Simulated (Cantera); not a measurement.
A Cantera script and what it prints.

```python
import numpy as np
import cantera as ct

gas_names = """
    CCL4
""".split()
cond_names = """
    TiC(s) TiC(L) TiCL4(L) TiCL2(s)
""".split()


def load(file, names, dense=False):
    # The tables refer to 1 bar. Condensed volumes are neglected.
    table = {s.name: s for s in ct.Species.list_from_file(file)}
    out = []
    for n in names:
        d = dict(table[n].input_data)
        d["thermo"] = dict(d["thermo"], **{"reference-pressure": 1e5})
        if dense:
            d["equation-of-state"] = {"model": "constant-volume", "density": "1e6 g/cm^3"}
        out.append(ct.Species.from_dict(d))
    return out


species = {s.name: s for s in load("nasa_gas.yaml", gas_names) + load("nasa_condensed.yaml", cond_names)}
# Each term lists the table entries of one substance; the one whose range holds T is used.
reactions = {
    'TiC + 3 TiCl4 = 4 TiCl2 + CCl4(g)':
        [(-1, ['TiC(s)', 'TiC(L)']), (-3, ['TiCL4(L)']), (4, ['TiCL2(s)']), (1, ['CCL4'])],
}


def pick(names, T):
    return next(species[n] for n in names if species[n].thermo.min_temp <= T <= species[n].thermo.max_temp)


results = []
for label, terms in reactions.items():
    print(label)
    print("     T/K   dH/kJ  dS/(J/K)   dG/kJ   log10 K")
    for T in [423, 448, 473, 498, 523, 548]:
        used = [(nu, pick(names, T)) for nu, names in terms]
        dH = sum(nu * s.thermo.h(T) for nu, s in used) / 1e6
        dS = sum(nu * s.thermo.s(T) for nu, s in used) / 1e3
        dG = dH - T * dS / 1e3
        logK = -dG * 1e6 / (ct.gas_constant * T * np.log(10))
        results.append((label, T, dH, dS, dG, logK, [s.name for _, s in used]))
        print(f"{T:8g} {dH:8.1f} {dS:8.1f} {dG:8.1f} {logK:8.2f}")
```

Result:

```
TiC + 3 TiCl4 = 4 TiCl2 + CCl4(g)
     T/K   dH/kJ  dS/(J/K)   dG/kJ   log10 K
     423    426.6   -156.7    492.9   -60.86
     448    424.3   -161.9    496.9   -57.93
     473    422.1   -166.7    501.0   -55.32
     498    420.0   -171.1    505.2   -52.99
     523    417.9   -175.2    509.5   -50.89
     548    415.9   -179.0    514.0   -48.99
```

Cantera with NASA thermochemical tables; ideal gases at 1 bar, condensed phases pure. TiC: taken at fixed stoichiometry. Condensed species are held in their standard states even where they would react or evaporate.
